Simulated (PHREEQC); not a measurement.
Part of a PHREEQC output (ion-association model, phreeqc.dat) (species under 1e-09 mol/kgw left out):

```
Initial solution 1.

-----------------------------Solution composition------------------------------

	Elements           Molality       Moles

	B                 5.200e-04   5.200e-04
	F                 3.206e-01   3.206e-01
	K                 8.600e-03   8.600e-03
	N(-3)             1.602e-01   1.602e-01
	P                 8.600e-03   8.600e-03
	Si                9.600e-05   9.600e-05

----------------------------Description of solution----------------------------

                                       pH  =   3.406      Charge balance
                                       pe  =   4.000
    Specific Conductance (µS/cm,  71°C)  = 33320
                        Density (g/cm³)  =   0.98171
                               Volume (L)  =   1.02914
                        Activity of water  =   0.992
                 Ionic strength (mol/kgw)  =   1.694e-01
                       Mass of water (kg)  =   1.000e+00
                 Total alkalinity (eq/kg)  =  -1.604e-01
                       Temperature (°C)  =  71.00
                  Electrical balance (eq)  =   8.755e-18
 Percent error, 100*(Cat-|An|)/(Cat+|An|)  =   0.00
                               Iterations  =  19
                                  Total H  = 1.118289e+02
                                  Total O  = 5.554062e+01

----------------------------Distribution of species----------------------------

                                               Log       Log       Log    mole V
   Species          Molality    Activity  Molality  Activity     Gamma  cm³/mol

   H+              4.975e-04   3.929e-04    -3.303    -3.406    -0.102      0.00
   H2O             5.551e+01   9.924e-01     1.744    -0.003     0.000     18.44
B             5.200e-04
   BF4-            5.153e-04   3.779e-04    -3.288    -3.423    -0.135     (0)
   BF3OH-          4.384e-06   3.215e-06    -5.358    -5.493    -0.135     (0)
   BF2(OH)2-       2.726e-07   2.000e-07    -6.564    -6.699    -0.135     (0)
   H3BO3           1.340e-09   1.394e-09    -8.873    -8.856     0.017     41.46
F             3.206e-01
   F-              1.098e-01   7.680e-02    -0.960    -1.115    -0.155     -1.67
   HF              1.067e-01   1.109e-01    -0.972    -0.955     0.017     13.76
   HF2-            5.075e-02   3.722e-02    -1.295    -1.429    -0.135     23.02
   BF4-            5.153e-04   3.779e-04    -3.288    -3.423    -0.135     (0)
   SiF6-2          9.600e-05   2.743e-05    -4.018    -4.562    -0.544     44.68
   BF3OH-          4.384e-06   3.215e-06    -5.358    -5.493    -0.135     (0)
   BF2(OH)2-       2.726e-07   2.000e-07    -6.564    -6.699    -0.135     (0)
K             8.600e-03
   K+              8.600e-03   6.053e-03    -2.066    -2.218    -0.153     10.25
   KHPO4-          1.880e-08   1.388e-08    -7.726    -7.858    -0.132     36.56
N(-3)         1.602e-01
   NH4+            1.602e-01   1.081e-01    -0.795    -0.966    -0.171     18.47
   NH3             2.473e-06   2.571e-06    -5.607    -5.590     0.017     24.61
P             8.600e-03
   H2PO4-          8.063e-03   5.954e-03    -2.093    -2.225    -0.132     32.61
   H3PO4           5.327e-04   5.539e-04    -3.274    -3.257     0.017     48.91
   HPO4-2          4.117e-06   1.176e-06    -5.385    -5.929    -0.544      5.90
   KHPO4-          1.880e-08   1.388e-08    -7.726    -7.858    -0.132     36.56
Si            9.600e-05
   SiF6-2          9.600e-05   2.743e-05    -4.018    -4.562    -0.544     44.68

------------------------------Saturation indices-------------------------------

  Phase               SI** log IAP   log K(344 K,   1 atm)

  Chalcedony       -9.76    -12.84   -3.09  SiO2
  H2(g)           -15.00    -18.13   -3.14  H2
  H2O(g)           -0.50     -0.00    0.50  H2O
  NH3(g)           -6.58     -5.59    0.99  NH3
  O2(g)           -40.17    -43.26   -3.09  O2
  Quartz           -9.45    -12.84   -3.39  SiO2
  SiO2(a)         -10.46    -12.84   -2.38  SiO2

**For a gas, SI = log10(fugacity). Fugacity = pressure * phi / 1 atm.
  For ideal gases, phi = 1.
```

Problem. What share of the F does its main species hold, and what mean charge does dissolved F carry?

Solution. F- holds 34 % of the F; over all its species the charge per F is -0.50.

This is a speciation only: nothing precipitates in the calculation. At this temperature some constants are extrapolated from 25 °C, and those without enthalpy data are left unchanged. SiF6-2 is the database's only silicon fluoride. Real BF4- forms and hydrolyses slowly; the run takes it at equilibrium. Rows of some solids may be left out of the saturation table. The pe isn't typed and stays at its default of 4, so the indices of metals, sulfur and redox gases mean little. The printed conductance leaves out ions that have no diffusion coefficient in the database. Solids whose constants lack an enthalpy keep their 25 °C log K in the table.
